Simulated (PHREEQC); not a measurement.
Part of a PHREEQC output (Pitzer model, pitzer.dat) (species under 1e-09 mol/kgw left out):

```
Initial solution 1.

-----------------------------Solution composition------------------------------

	Elements           Molality       Moles

	Ca                3.867e-04   3.867e-04
	Cl                6.012e-02   6.012e-02  Charge balance
	K                 2.532e-02   2.532e-02
	Mg                2.255e-02   2.255e-02
	Na                7.351e-02   7.351e-02
	S(6)              4.559e-02   4.559e-02

----------------------------Description of solution----------------------------

                                       pH  =   2.600
                                       pe  =   4.000
    Specific Conductance (µS/cm,  26°C)  = 15033
                        Density (g/cm³)  =   1.00487
                               Volume (L)  =   1.00487
                        Activity of water  =   0.997
                 Ionic strength (mol/kgw)  =   2.137e-01
                       Mass of water (kg)  =   1.000e+00
                 Total alkalinity (eq/kg)  =  -6.606e-03
                       Temperature (°C)  =  26.00
                  Electrical balance (eq)  =  -1.196e-11
 Percent error, 100*(Cat-|An|)/(Cat+|An|)  =  -0.00
                               Iterations  =  12
                         Gamma iterations  =   4
                      Osmotic coefficient  =   0.83146
                         Density of water  =   0.99678
                                  Total H  = 1.110190e+02
                                  Total O  = 5.568860e+01

----------------------------Distribution of species----------------------------

                                                    MacInnes  MacInnes
                                MacInnes       Log       Log       Log    mole V
   Species          Molality    Activity  Molality  Activity     Gamma  cm³/mol

   H+              3.522e-03   2.512e-03    -2.453    -2.600    -0.147      0.00
   H2O             5.551e+01   9.965e-01     1.744    -0.002     0.000     18.07
Ca            3.867e-04
   Ca+2            3.867e-04   7.907e-05    -3.413    -4.102    -0.689    -17.17
Cl            6.012e-02
   Cl-             6.012e-02   4.279e-02    -1.221    -1.369    -0.148     18.50
K             2.532e-02
   K+              2.532e-02   1.808e-02    -1.597    -1.743    -0.146      9.39
Mg            2.255e-02
   Mg+2            2.255e-02   5.437e-03    -1.647    -2.265    -0.618    -20.93
Na            7.351e-02
   Na+             7.351e-02   5.364e-02    -1.134    -1.271    -0.137     -0.87
S(6)          4.559e-02
   SO4-2           4.251e-02   8.986e-03    -1.372    -2.046    -0.675     16.68
   HSO4-           3.084e-03   2.211e-03    -2.511    -2.655    -0.145     40.73

------------------------------Saturation indices-------------------------------

  Phase               SI** log IAP   log K(299 K,   1 atm)

  Arcanite         -3.67     -5.53   -1.87  K2SO4
  Bischofite       -9.59     -5.01    4.58  MgCl2:6H2O
  Brucite         -14.12    -24.99  -10.87  Mg(OH)2
  Carnallite      -12.55     -8.12    4.43  KMgCl3:6H2O
  Epsomite         -2.48     -4.32   -1.84  MgSO4:7H2O
  Glaserite        -6.80    -10.59   -3.79  NaK3(SO4)2
  Glauberite       -5.38    -10.74   -5.36  Na2Ca(SO4)2
  Goergeyite       -6.96    -36.28  -29.32  K2Ca5(SO4)6H2O
  Gypsum           -1.55     -6.15   -4.60  CaSO4:2H2O
  H2O(g)           -1.48     -0.00    1.48  H2O
  Halite           -4.22     -2.64    1.58  NaCl
  Hexahydrite      -2.75     -4.32   -1.57  MgSO4:6H2O
  Kainite          -7.23     -7.43   -0.19  KMgClSO4:3H2O
  Kieserite        -4.03     -4.31   -0.28  MgSO4:H2O
  Leonhardite      -3.43     -4.32   -0.89  MgSO4:4H2O
  Leonite          -5.87     -9.85   -3.98  K2Mg(SO4)2:4H2O
  MgCl2_2H2O      -19.48     -5.00   14.47  MgCl2:2H2O
  MgCl2_4H2O      -11.97     -5.01    6.96  MgCl2:4H2O
  Mirabilite       -3.41     -4.60   -1.20  Na2SO4:10H2O
  Misenite        -33.06    -43.87  -10.81  K8H6(SO4)7
  Pentahydrite     -3.03     -4.32   -1.28  MgSO4:5H2O
  Polyhalite       -8.40    -22.14  -13.74  K2MgCa2(SO4)4:2H2O
  Portlandite     -21.64    -26.83   -5.19  Ca(OH)2
  Schoenite        -5.52     -9.85   -4.33  K2Mg(SO4)2:6H2O
  Sylvite          -4.02     -3.11    0.91  KCl
  Syngenite        -5.23    -11.68   -6.45  K2Ca(SO4)2:H2O
  Thenardite       -4.28     -4.59   -0.31  Na2SO4

**For a gas, SI = log10(fugacity). Fugacity = pressure * phi / 1 atm.
  For ideal gases, phi = 1.
```

Problem. What share of the S does its main species hold, and what mean charge does dissolved S carry?

Solution. SO4-2 holds 93 % of the S; over all its species the charge per S is -1.93.

No solid was allowed to form. Rows of some solids may be left out of the saturation table. The pe isn't typed and stays at its default of 4, so the indices of metals, sulfur and redox gases mean little.
